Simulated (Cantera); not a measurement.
## Reactions in the system Cl-H-Li-N

Standard-state values (1 bar) from the NASA 1993 polynomials, evaluated with Cantera. Values are per mole of reaction as written; species without (g) are pure solids or liquids, kept so even where they would boil at 1 bar.

NH₄Cl + 3 LiCl(g) = 4 HCl(g) + N(g) + 3 Li

```tsv
T (K)	ΔH° (kJ)	ΔS° (J/K)	ΔG° (kJ)	log10 K	condensed phases
300	1005.2	254.7	928.8	-161.71	NH₄Cl(s), Li(s)
448	1007.6	261.4	890.5	-103.82	NH₄Cl(s), Li(s)
498	1014.1	275.6	876.8	-91.97	NH₄Cl(s), Li(l)
548	1015.4	278.2	863.0	-82.26	NH₄Cl(s), Li(l)
598	1016.5	280.0	849.0	-74.16	NH₄Cl(s), Li(l)
648	1017.2	281.2	835.0	-67.31	NH₄Cl(s), Li(l)
```
